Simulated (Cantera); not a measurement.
A Cantera script and what it prints.

```python
import numpy as np
import cantera as ct

gas_names = """
    C CCL CCL2 CCL3 CCL4 CH CHCL CHCL3 CH2 CH2CL2 CH3 CH3CL CH4 C2 C2CL2 C2CL4 C2CL6 C2H C2HCL
    C2H2,acetylene C2H2,vinylidene C2H3,vinyl C2H4 C2H5 C2H6 C3 C3H3,propargyl C3H4,allene C3H4,propyne
    C3H4,cyclo- C3H5,allyl C3H6,propylene C3H6,cyclo- C3H7,n-propyl C3H7,i-propyl C3H8 C4 C4H2
    C4H4,1,3-cyclo- C4H6,butadiene C4H6,2-butyne C4H6,cyclo- C4H8,1-butene C4H8,cis2-buten
    C4H8,tr2-butene C4H8,isobutene C4H8,cyclo- C4H9,n-butyl C4H9,i-butyl C4H9,s-butyl C4H9,t-butyl
    C4H10,isobutane C4H10,n-butane C5 C5H6,1,3cyclo- C5H8,cyclo- C5H10,1-pentene C5H10,cyclo-
    C5H11,pentyl C5H11,t-pentyl C5H12,n-pentane C5H12,i-pentane CH3C(CH3)2CH3 C6H2 C6H5,phenyl C6H6
    C6H10,cyclo- C6H12,1-hexene C6H12,cyclo- C6H13,n-hexyl C7H7,benzyl C7H8 C7H14,1-heptene
    C7H15,n-heptyl C7H16,n-heptane C8H8,styrene C8H10,ethylbenz C8H16,1-octene C8H17,n-octyl
    C8H18,isooctane C8H18,n-octane C9H19,n-nonyl C10H8,naphthale C10H21,n-decyl C12H9,o-bipheny
    C12H10,bipheny CL CL2 H HCL H2 Si SiC SiC2 SiC4H12 SiCL SiCL2 SiCL3 SiCL4 SiH SiHCL3 SiH2 SiH2CL2
    SiH3 SiH3CL SiH4 Si2 Si2C Si3
""".split()
cond_names = """
    C(gr) C6H6(L) C7H8(L) C8H18(L),n-octa Si(cr) Si(L) SiC(b)
""".split()


def load(file, names, dense=False):
    # The tables refer to 1 bar. Condensed volumes are neglected.
    table = {s.name: s for s in ct.Species.list_from_file(file)}
    out = []
    for n in names:
        d = dict(table[n].input_data)
        d["thermo"] = dict(d["thermo"], **{"reference-pressure": 1e5})
        if dense:
            d["equation-of-state"] = {"model": "constant-volume", "density": "1e6 g/cm^3"}
        out.append(ct.Species.from_dict(d))
    return out


gas = ct.Solution(thermo="ideal-gas", species=load("nasa_gas.yaml", gas_names))
cond = {s.name: ct.Solution(thermo="fixed-stoichiometry", species=[s], name=s.name)
        for s in load("nasa_condensed.yaml", cond_names, dense=True)}
atoms = {
    'SiCl4': {'Si': 1, 'CL': 4},
    'C2H4': {'C': 2, 'H': 4},
    'H2': {'H': 2},
    'C2H2': {'C': 2, 'H': 2},
}
top_T = {'C(gr)': 4500, 'SiC(b)': 3050}  # K; cautious upper limits of use, not melting points


def equilibrate(T, P, feed):
    n = {}
    for name, mol in feed.items():
        for a, k in atoms[name].items():
            n[a] = n.get(a, 0.0) + k * mol
    gas.TPX = T, P, n
    mass = sum(n.values()) * gas.mean_molecular_weight
    gas.equilibrate("TP")
    valid = [c for c in cond.values() if c.min_temp <= T <= top_T.get(c.name, c.max_temp)]
    mix = ct.Mixture([(gas, mass / gas.mean_molecular_weight)] + [(c, 0.0) for c in valid])
    mix.T, mix.P = T, P
    mix.equilibrate("TP", solver="vcs", rtol=1e-11, max_steps=5000)
    return mix


results = []
feed = {'SiCl4': 1, 'C2H4': 0.0084, 'H2': 130, 'C2H2': 0.078}  # mol
P = 3300  # Pa
for T in [1775, 1800, 1825, 1850, 1875, 1900, 1925, 1950, 1975, 2000, 2025, 2050]:
    mix = equilibrate(T, P, feed)
    results.append((T, P, feed, dict(zip(mix.species_names, mix.species_moles))))

top = {s: max(r[3][s] / sum(r[3][g] for g in gas_names) for r in results) for s in gas_names}
cols = sorted((s for s in top if top[s] > 1e-05), key=lambda s: -top[s])[:9]
seen = [c for c in cond_names if any(r[3].get(c, 0) > 1e-12 for r in results)]
print("log10 of partial pressures in bar; condensed amounts in mol")
print(f"{'T/K':>10s}" + "".join(f"{s[:9]:>10s}" for s in cols + seen))
for T, P, feed, n in results:
    ng = sum(n[g] for g in gas_names)
    print(f"{T:10.4g}" + "".join(f"{np.log10(max(n[s] / ng * P / 1e5, 1e-99)):10.3f}" for s in cols)
          + "".join(f"{n.get(c, 0):10.4g}" for c in seen))
```

It prints:

```
log10 of partial pressures in bar; condensed amounts in mol
       T/K        H2       HCL         H        Si     SiCL2      SiCL       SiH        CL      SiH2     Si(L)    SiC(b)
      1775    -1.495    -3.070    -4.286    -5.659    -4.140    -5.979    -6.317    -5.976    -6.096    0.5179    0.1726
      1800    -1.495    -3.069    -4.193    -5.498    -4.152    -5.882    -6.188    -5.883    -6.019    0.5193    0.1726
      1825    -1.495    -3.067    -4.104    -5.342    -4.164    -5.788    -6.063    -5.793    -5.943    0.5184    0.1725
      1850    -1.495    -3.066    -4.016    -5.191    -4.175    -5.697    -5.942    -5.706    -5.870    0.5143    0.1723
      1875    -1.496    -3.065    -3.931    -5.043    -4.187    -5.608    -5.824    -5.621    -5.799    0.5062    0.1721
      1900    -1.496    -3.064    -3.848    -4.899    -4.199    -5.522    -5.709    -5.538    -5.730     0.493    0.1717
      1925    -1.497    -3.063    -3.768    -4.759    -4.210    -5.438    -5.597    -5.458    -5.663    0.4733    0.1711
      1950    -1.497    -3.062    -3.689    -4.623    -4.222    -5.356    -5.488    -5.380    -5.598    0.4452    0.1703
      1975    -1.498    -3.062    -3.613    -4.490    -4.234    -5.277    -5.382    -5.303    -5.534    0.4064    0.1691
      2000    -1.499    -3.062    -3.538    -4.361    -4.246    -5.200    -5.279    -5.229    -5.473    0.3538    0.1672
      2025    -1.500    -3.062    -3.465    -4.235    -4.258    -5.126    -5.178    -5.157    -5.413     0.284    0.1646
      2050    -1.501    -3.063    -3.395    -4.112    -4.270    -5.053    -5.081    -5.087    -5.354    0.1921    0.1609
```

Method: chemical equilibrium by Gibbs-energy minimisation in Cantera with the NASA 1993 tables (ideal gas, pure condensed phases). Mutual solubility and eutectic melting of coexisting phases are not modelled. The tables' values for SiCl are old estimates; treat these amounts as uncertain. Gases not in the tables: Si2H6 and higher silanes.
